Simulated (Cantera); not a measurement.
A perfectly stirred reactor is fed with 4.97 % C₂H₄, 11.5 % O₂, 83.5 % N₂, at 7500 Torr; it is adiabatic with a 625 K inlet, and is followed from long to short residence time, starting on the burning branch (τ in s: 0.1, 0.027, 0.0074, 0.002, 0.00055, 0.00015, 4.1e-05, 1.1e-05, 3e-06).

Detailed kinetics in Cantera: GRI-Mech 3.0 (53 species, 325 reactions). GRI-Mech 3.0 was tuned for natural gas; its chemistry of ethylene as a main component is partial and can be far from experiment.

x: mole fraction; the columns are a selection and need not sum to one.

```tsv
τ (s)	T (K)	x C₂H₄	x O₂	x HCN	x CO	x NO
0.10	1904	9.70e-6	0.000116	1.15e-5	0.0458	2.81e-5
0.027	1902	2.52e-5	0.000301	2.27e-5	0.0445	3.55e-5
0.0074	1898	5.58e-5	0.000656	3.66e-5	0.0438	4.42e-5
0.0020	1888	0.000111	0.00129	5.44e-5	0.0441	5.75e-5
0.00055	1869	0.000209	0.00239	7.03e-5	0.0455	7.25e-5
0.00015	1829	(withheld)	(withheld)	(withheld)	0.0485	(withheld)
4.1e-5	625	0.0497	0.115	<1e-12	<1e-12	<1e-12
1.1e-5	625	0.0497	0.115	<1e-12	<1e-12	<1e-12
3.0e-6	625	0.0497	0.115	<1e-12	<1e-12	<1e-12
```

**Question.** Fill in the missing entries.

**Answer.** 
- 0.00015, x C₂H₄: 0.000465
- 0.00015, x O₂: 0.00506
- 0.00015, x HCN: 6.29e-5
- 0.00015, x NO: 6.66e-5
